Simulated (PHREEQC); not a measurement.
PHREEQC input (ion-association model, phreeqc.dat):

```
SOLUTION 1
  temp 90
  units mol/kgw
  pH 7 charge
  S(6) 0.03
  B 0.0073
  Si 0.0097
  Na 0.0194
END
```

Output (species under 1e-08 mol/kgw left out):

```
Initial solution 1.

-----------------------------Solution composition------------------------------

	Elements           Molality       Moles

	B                 7.300e-03   7.300e-03
	Na                1.940e-02   1.940e-02
	S(6)              3.000e-02   3.000e-02
	Si                9.700e-03   9.700e-03

----------------------------Description of solution----------------------------

                                       pH  =   1.849      Charge balance
                                       pe  =   4.000
    Specific Conductance (µS/cm,  90°C)  = 21568
                        Density (g/cm³)  =   0.96815
                               Volume (L)  =   1.03781
                        Activity of water  =   0.999
                 Ionic strength (mol/kgw)  =   4.163e-02
                       Mass of water (kg)  =   1.000e+00
                 Total alkalinity (eq/kg)  =  -4.060e-02
                       Temperature (°C)  =  90.00
                  Electrical balance (eq)  =   2.319e-15
 Percent error, 100*(Cat-|An|)/(Cat+|An|)  =   0.00
                               Iterations  =  10
                                  Total H  = 1.111137e+02
                                  Total O  = 5.568692e+01

----------------------------Distribution of species----------------------------

                                               Log       Log       Log    mole V
   Species          Molality    Activity  Molality  Activity     Gamma  cm³/mol

   H+              1.676e-02   1.415e-02    -1.776    -1.849    -0.073      0.00
   H2O             5.551e+01   9.986e-01     1.744    -0.001     0.000     18.66
B             7.300e-03
   H3BO3           7.300e-03   7.370e-03    -2.137    -2.133     0.004     42.04
Na            1.940e-02
   Na+             1.906e-02   1.550e-02    -1.720    -1.810    -0.090      0.46
   NaSO4-          3.410e-04   2.792e-04    -3.467    -3.554    -0.087      9.39
S(6)          3.000e-02
   HSO4-           2.384e-02   1.930e-02    -1.623    -1.715    -0.092     41.35
   SO4-2           5.817e-03   2.562e-03    -2.235    -2.592    -0.356     15.24
   NaSO4-          3.410e-04   2.792e-04    -3.467    -3.554    -0.087      9.39
Si            9.700e-03
   H4SiO4          9.700e-03   9.793e-03    -2.013    -2.009     0.004     49.08

------------------------------Saturation indices-------------------------------

  Phase               SI** log IAP   log K(363 K,   1 atm)

  Chalcedony        0.92     -2.01   -2.93  SiO2
  H2(g)           -11.96    -15.08   -3.12  H2
  H2O(g)           -0.16     -0.00    0.16  H2O
  O2(g)           -41.89    -45.00   -3.11  O2
  Quartz            1.19     -2.01   -3.19  SiO2
  SiO2(a)           0.27     -2.01   -2.27  SiO2

**For a gas, SI = log10(fugacity). Fugacity = pressure * phi / 1 atm.
  For ideal gases, phi = 1.
```

No solid was allowed to form. Examples of supersaturated solids here: SiO2(a), Quartz (slow to form). Others may be too. Away from 25 °C the constants follow the database's enthalpies or fits; those with neither stay at their 25 °C values. Rows of some solids may be left out of the saturation table. The pe isn't typed and stays at its default of 4, so the indices of metals, sulfur and redox gases mean little. Solids whose constants lack an enthalpy keep their 25 °C log K in the table.
